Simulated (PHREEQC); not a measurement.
Make-up at 30 °C: 4.2 mmol/kgw NaH2PO4, 22 mmol/kgw Na2CO3 and 0.2 mmol/kgw NaCl. Closed to the air; pH follows from the charge balance.

Computed with PHREEQC (ion-association model, wateq4f.dat).

No solid was allowed to form.

Q: Order these Na species by the share of Na that they hold, largest first: Na+, NaHPO4-, NaCO3-, NaHCO3.

A: Na+ (88 %), NaCO3- (11 %), NaHPO4- (0.29 %), NaHCO3 (0.15 %)

The pH is 10.42 and the ionic strength 0.0590 mol/kgw. H3PO4, which wateq4f.dat lacks, is added to it with the constant of phreeqc.dat.
